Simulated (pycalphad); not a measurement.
Computed with pycalphad from the COST 507 light-alloy database (1999), at 1 atm. The data set is of 1999 and partly superseded. The system is extrapolated from its subsystems; higher-order compounds may be missing. Amounts are mole fractions of atoms.

Task: Give the equilibrium state of Si-82.3Al-5.8Cu (at.%) at 550 K.

Result: FCC_A1, fraction 0.710, with 99.81 Al, 0.15 Cu at.%; ALCU_THETA, fraction 0.172, with 66.8 Al, 33.2 Cu at.%; DIAMOND_A4, fraction 0.119, with <0.01 Al, no Cu at.%.

Task: Give the equilibrium state of Si-82.3Al-5.8Cu (at.%) at 850 K.

Result: LIQUID, fraction 0.994, with 82.8 Al, 5.8 Cu at.%; DIAMOND_A4, fraction 0.006, with <0.01 Al, no Cu at.%.

Database names, with the compositions (at.%) that they take in these runs: ALCU_THETA: Al 67 Cu 32. FCC_A1 is fcc; DIAMOND_A4 is diamond (Si). An entry "none" or "no" means that the model of the phase leaves that element out.
